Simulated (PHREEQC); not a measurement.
1.9 g of hydrous ferric oxide (600 m²/g; 0.2 weak and 0.005 strong sites per Fe, Dzombak-Morel constants, diffuse double layer) in 1 kg of water with 0.3 mol/kgw of an inert sodium salt and 8.7e-06 mol/kgw ZnSO4, at 25 °C; the pH is set by adding NaOH or the inert anion's acid. O2 is buffered at 0.21 atm. No CO2 enters from the air. Nothing may precipitate in this run.

Base run: PHREEQC, ion-association model, wateq4f.dat. Each further column changes one thing. The table gives S sorbed (%).

```csv
pH,base,no electrostatic term (-no_edl),background salt from 0.3 to 0.03 mol/kgw,oxide from 1.9 to 9.5 g/kgw,0.001 mol/kgw CdCl2 added
3,97.6,0.2,100.0,99.5,___
3.75,97.4,0.2,100.0,99.5,97.4
4.5,96.4,0.2,99.9,99.2,96.3
4.88,94.8,0.2,99.9,98.9,94.6
5.62,84.0,0.2,___,96.3,84.2
6.38,46.5,0.3,90.1,___,49.3
7.12,9.4,0.3,37.2,33.8,___
7.5,3.0,0.4,11.6,13.2,7.6
8.25,0.2,0.4,0.6,___,0.9
9,0.0,0.2,0.0,0.1,0.1
```

Question: What belongs in the gaps?

Answer: 
- 3, 0.001 mol/kgw CdCl2 added: 97.5
- 5.62, background salt from 0.3 to 0.03 mol/kgw: 99.0
- 6.38, oxide from 1.9 to 9.5 g/kgw: 81.2
- 7.12, 0.001 mol/kgw CdCl2 added: 16.2
- 8.25, oxide from 1.9 to 9.5 g/kgw: 1.2

The oxide is taken as insoluble; below pH 4 it would dissolve.
